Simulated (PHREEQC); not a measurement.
Part of a PHREEQC output (Pitzer model, pitzer.dat) (species under 1e-09 mol/kgw left out):

```
Initial solution 1.

-----------------------------Solution composition------------------------------

	Elements           Molality       Moles

	Cl                6.600e-02   6.600e-02
	Na                1.120e+00   1.120e+00
	S(6)              9.800e-01   9.800e-01
	Sr                3.300e-02   3.300e-02

----------------------------Description of solution----------------------------

                                       pH  =   0.700      Charge balance
                                       pe  =   4.000
    Specific Conductance (µS/cm,  25°C)  = 120831
                        Density (g/cm³)  =   1.08693
                               Volume (L)  =   1.03592
                        Activity of water  =   0.965
                 Ionic strength (mol/kgw)  =   1.917e+00
                       Mass of water (kg)  =   1.000e+00
                 Total alkalinity (eq/kg)  =  -8.400e-01
                       Temperature (°C)  =  25.00
                  Electrical balance (eq)  =  -4.287e-09
 Percent error, 100*(Cat-|An|)/(Cat+|An|)  =  -0.00
                               Iterations  =  20
                         Gamma iterations  =   5
                      Osmotic coefficient  =   0.80284
                         Density of water  =   0.99704
                                  Total H  = 1.118524e+02
                                  Total O  = 5.942622e+01

----------------------------Distribution of species----------------------------

                                                    MacInnes  MacInnes
                                MacInnes       Log       Log       Log    mole V
   Species          Molality    Activity  Molality  Activity     Gamma  cm³/mol

   H+              2.792e-01   1.995e-01    -0.554    -0.700    -0.146      0.00
   H2O             5.551e+01   9.648e-01     1.744    -0.016     0.000     18.07
Cl            6.600e-02
   Cl-             6.600e-02   3.795e-02    -1.180    -1.421    -0.240     19.27
Na            1.120e+00
   Na+             1.120e+00   6.933e-01     0.049    -0.159    -0.208      0.11
S(6)          9.800e-01
   HSO4-           5.608e-01   3.110e-01    -0.251    -0.507    -0.256     41.39
   SO4-2           4.192e-01   1.636e-02    -0.378    -1.786    -1.409     21.14
Sr            3.300e-02
   Sr+2            3.300e-02   1.837e-03    -1.481    -2.736    -1.254    -15.69

------------------------------Saturation indices-------------------------------

  Phase               SI** log IAP   log K(298 K,   1 atm)

  Celestite         2.14     -4.52   -6.66  SrSO4
  H2O(g)           -1.52     -0.02    1.50  H2O
  Halite           -3.16     -1.58    1.58  NaCl
  Mirabilite       -1.02     -2.26   -1.24  Na2SO4:10H2O
  Thenardite       -1.80     -2.10   -0.30  Na2SO4

**For a gas, SI = log10(fugacity). Fugacity = pressure * phi / 1 atm.
  For ideal gases, phi = 1.
```

### Question
What share of the S does its main species hold, and what mean charge does dissolved S carry?

### Answer
HSO4- holds 57 % of the S; over all its species the charge per S is -1.43.

Precipitation was switched off in this run. The solution is supersaturated, for example in Celestite, so a real one may precipitate; this is no full list. Species that the database lacks are ignored. In brines, pH and single-ion activities rest on the MacInnes convention. Rows of some solids may be left out of the saturation table. The pe isn't typed and stays at its default of 4, so the indices of metals, sulfur and redox gases mean little.
